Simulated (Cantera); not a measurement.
Standard-state values (1 bar) from the NASA 1993 polynomials, evaluated with Cantera. Values are per mole of reaction as written; species without (g) are pure solids or liquids, kept so even where they would boil at 1 bar.

4 Cr₂N + 3 H₂O₂(g) = 2 Cr₂O₃ + 6 H(g) + 4 CrN, with ΔH° = -520.0 kJ and ΔS° = 34.6 J/K at 300 K.

Task: How far is the shortcut ΔG° ≈ ΔH°(300 K) − T·ΔS°(300 K) from the full temperature-dependent value at 923, 998, 1073, 1148, 1223, 1298, 1373, 1448, 1523, 1598 K?

Result: 
```json
[
 {"T (K)": "923", "shortcut (kJ)": "-551.9", "full (kJ)": "-599.6", "difference (kJ)": "47.7", "difference in log10 K": "-2.70"},
 {"T (K)": "998", "shortcut (kJ)": "-554.5", "full (kJ)": "-610.8", "difference (kJ)": "56.3", "difference in log10 K": "-2.95"},
 {"T (K)": "1073", "shortcut (kJ)": "-557.1", "full (kJ)": "-622.3", "difference (kJ)": "65.1", "difference in log10 K": "-3.17"},
 {"T (K)": "1148", "shortcut (kJ)": "-559.7", "full (kJ)": "-633.9", "difference (kJ)": "74.2", "difference in log10 K": "-3.37"},
 {"T (K)": "1223", "shortcut (kJ)": "-562.3", "full (kJ)": "-645.6", "difference (kJ)": "83.3", "difference in log10 K": "-3.56"},
 {"T (K)": "1298", "shortcut (kJ)": "-564.9", "full (kJ)": "-657.5", "difference (kJ)": "92.5", "difference in log10 K": "-3.72"},
 {"T (K)": "1373", "shortcut (kJ)": "-567.5", "full (kJ)": "-669.3", "difference (kJ)": "101.8", "difference in log10 K": "-3.87"},
 {"T (K)": "1448", "shortcut (kJ)": "-570.1", "full (kJ)": "-681.2", "difference (kJ)": "111.1", "difference in log10 K": "-4.01"},
 {"T (K)": "1523", "shortcut (kJ)": "-572.7", "full (kJ)": "-693.1", "difference (kJ)": "120.4", "difference in log10 K": "-4.13"},
 {"T (K)": "1598", "shortcut (kJ)": "-575.3", "full (kJ)": "-704.9", "difference (kJ)": "129.6", "difference in log10 K": "-4.24"}
]
```
The shortcut ignores the heat-capacity change of the reaction.
